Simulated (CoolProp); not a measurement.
R1234ze(E) at 293.15 K and 0.169 MPa flows at 6.2 m/s in a round tube of 12.7 mm bore and 15 µm roughness, fully developed (64/Re and Nu = 3.66 if laminar; Colebrook and Gnielinski if turbulent). Each further row changes one setting.

Computed with CoolProp (reference Helmholtz-energy equation of state, Thol 2016).

| case | Reynolds number | Darcy friction factor | pressure drop (Pa/m) | heat-transfer coefficient (W/(m² K)) | mass flow (kg/h) |
|---|---|---|---|---|---|
| as stated | 53500 | [?] | 304 | 150 | 23.4 |
| velocity 12.4 m/s | 107000 | 0.0226 | 1130 | 281 | 46.7 |
| diameter 25.4 mm | 107000 | [?] | [?] | 127 | 93.4 |

What belongs in the gaps?


- as stated, Darcy friction factor: 0.0243
- diameter 25.4 mm, Darcy friction factor: 0.0205
- diameter 25.4 mm, pressure drop (Pa/m): 128

Viscosity comes from a separate model (Bell 2016), an estimate that may be off by 10 % or more. Thermal conductivity comes from a separate model (Perkins 2011).
